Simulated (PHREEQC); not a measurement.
Part of a PHREEQC output (ion-association model, phreeqc.dat) (species under 1e-09 mol/kgw left out):

```
Initial solution 1.

-----------------------------Solution composition------------------------------

	Elements           Molality       Moles

	F                 2.454e-01   2.454e-01
	K                 5.400e-03   5.400e-03
	N(-3)             3.000e-02   3.000e-02
	Si                1.500e-02   1.500e-02

----------------------------Description of solution----------------------------

                                       pH  =   2.042      Charge balance
                                       pe  =   4.000
    Specific Conductance (µS/cm,  35°C)  = 7400
                        Density (g/cm³)  =   0.99730
                               Volume (L)  =   1.00871
                        Activity of water  =   0.996
                 Ionic strength (mol/kgw)  =   6.117e-02
                       Mass of water (kg)  =   1.000e+00
                 Total alkalinity (eq/kg)  =  -2.100e-01
                       Temperature (°C)  =  35.00
                           Pressure (atm)  = 10.00
                  Electrical balance (eq)  =  -4.739e-15
 Percent error, 100*(Cat-|An|)/(Cat+|An|)  =  -0.00
                               Iterations  =  16
                                  Total H  = 1.112824e+02
                                  Total O  = 5.550622e+01

----------------------------Distribution of species----------------------------

                                               Log       Log       Log    mole V
   Species          Molality    Activity  Molality  Activity     Gamma  cm³/mol

   H+              1.077e-02   9.080e-03    -1.968    -2.042    -0.074      0.00
   H2O             5.551e+01   9.964e-01     1.744    -0.002     0.000     18.12
F             2.454e-01
   HF              1.335e-01   1.354e-01    -0.874    -0.868     0.006     12.91
   SiF6-2          1.500e-02   6.479e-03    -1.824    -2.188    -0.365     43.85
   F-              1.047e-02   8.317e-03    -1.980    -2.080    -0.100     -1.05
   HF2-            5.700e-03   4.597e-03    -2.244    -2.338    -0.093     22.63
K             5.400e-03
   K+              5.400e-03   4.300e-03    -2.268    -2.367    -0.099      9.50
N(-3)         3.000e-02
   NH4+            3.000e-02   2.347e-02    -1.523    -1.629    -0.107     18.37
   NH3             2.868e-09   2.908e-09    -8.542    -8.536     0.006     24.73
Si            1.500e-02
   SiF6-2          1.500e-02   6.479e-03    -1.824    -2.188    -0.365     43.85

------------------------------Saturation indices-------------------------------

  Phase               SI** log IAP   log K(308 K,  10 atm)

  Chalcedony       -7.89    -11.33   -3.44  SiO2
  H2(g)           -12.15    -15.28   -3.13  H2
  H2O(g)           -1.25     -0.00    1.25  H2O
  NH3(g)          -10.13     -8.54    1.59  NH3
  O2(g)           -55.75    -58.71   -2.96  O2
  Quartz           -7.49    -11.33   -3.84  SiO2
  SiO2(a)          -8.69    -11.33   -2.63  SiO2

**For a gas, SI = log10(fugacity). Fugacity = pressure * phi / 1 atm.
  For ideal gases, phi = 1.
```

What share of the F does its main species hold, and what mean charge does dissolved F carry?

HF holds 54 % of the F; over all its species the charge per F is -0.19.

Precipitation was switched off in this run. Complexes and solids missing from the database can't appear. SiF6-2 is the database's only silicon fluoride. Rows of some solids may be left out of the saturation table. The pe isn't typed and stays at its default of 4, so the indices of metals, sulfur and redox gases mean little. The printed conductance leaves out ions that have no diffusion coefficient in the database. Solids whose constants lack an enthalpy keep their 25 °C log K in the table.
